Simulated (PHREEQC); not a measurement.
PHREEQC input (ion-association model, wateq4f.dat):

```
SOLUTION_SPECIES
  PO4-3 + 3H+ = H3PO4  # constants of phreeqc.dat
    -log_k 21.721
    -delta_h -10.1 kJ
SOLUTION 1
  temp 25
  units mmol/kgw
  pH 7 charge
  P 4.3
  Na 4.8
  F 0.5
END
```

Output:

```
Initial solution 1.

-----------------------------Solution composition------------------------------

	Elements           Molality       Moles

	F                 5.000e-04   5.000e-04
	Na                4.800e-03   4.800e-03
	P                 4.300e-03   4.300e-03

----------------------------Description of solution----------------------------

                                       pH  =   4.923      Charge balance
                                       pe  =   4.000
                        Activity of water  =   1.000
                 Ionic strength (mol/kgw)  =   4.839e-03
                       Mass of water (kg)  =   1.000e+00
                 Total alkalinity (eq/kg)  =  -1.604e-16
                       Temperature (°C)  =  25.00
                  Electrical balance (eq)  =   5.881e-16
 Percent error, 100*(Cat-|An|)/(Cat+|An|)  =   0.00
                               Iterations  =   9
                                  Total H  = 1.110210e+02
                                  Total O  = 5.552342e+01

----------------------------Distribution of species----------------------------

                                               Log       Log       Log    mole V
   Species          Molality    Activity  Molality  Activity     Gamma  cm³/mol

   H+              1.277e-05   1.193e-05    -4.894    -4.923    -0.029      0.00
   OH-             9.050e-10   8.390e-10    -9.043    -9.076    -0.033     (0)
   H2O             5.551e+01   9.998e-01     1.744    -0.000     0.000     18.07
F             5.000e-04
   F-              4.907e-04   4.549e-04    -3.309    -3.342    -0.033     (0)
   HF              8.130e-06   8.139e-06    -5.090    -5.089     0.000     (0)
   NaF             1.165e-06   1.167e-06    -5.934    -5.933     0.000     (0)
   HF2-            1.532e-08   1.421e-08    -7.815    -7.847    -0.033     (0)
   H2F2            1.724e-10   1.726e-10    -9.763    -9.763     0.000     (0)
H(0)          2.013e-21
   H2              1.006e-21   1.007e-21   -20.997   -20.997     0.000     (0)
Na            4.800e-03
   Na+             4.799e-03   4.456e-03    -2.319    -2.351    -0.032     (0)
   NaF             1.165e-06   1.167e-06    -5.934    -5.933     0.000     (0)
   NaHPO4-         1.929e-07   1.794e-07    -6.715    -6.746    -0.032     (0)
O(0)          0.000e+00
   O2              0.000e+00   0.000e+00   -50.387   -50.387     0.000     (0)
P             4.300e-03
   H2PO4-          4.265e-03   3.966e-03    -2.370    -2.402    -0.032     (0)
   HPO4-2          2.768e-05   2.064e-05    -4.558    -4.685    -0.127     (0)
   H3PO4           6.958e-06   6.966e-06    -5.158    -5.157     0.000     (0)
   NaHPO4-         1.929e-07   1.794e-07    -6.715    -6.746    -0.032     (0)
   PO4-3           1.509e-12   7.800e-13   -11.821   -12.108    -0.287     (0)

------------------------------Saturation indices-------------------------------

  Phase               SI** log IAP   log K(298 K,   1 atm)

  H2(g)           -17.85    -21.00   -3.15  H2
  H2O(g)           -1.51     -0.00    1.51  H2O
  O2(g)           -47.49    -50.39   -2.89  O2

**For a gas, SI = log10(fugacity). Fugacity = pressure * phi / 1 atm.
  For ideal gases, phi = 1.
```

Precipitation was switched off in this run. Species that the database lacks are ignored. H3PO4, which wateq4f.dat lacks, is added to it with the constant of phreeqc.dat. Rows of some solids may be left out of the saturation table. The pe isn't typed and stays at its default of 4, so the indices of metals, sulfur and redox gases mean little.
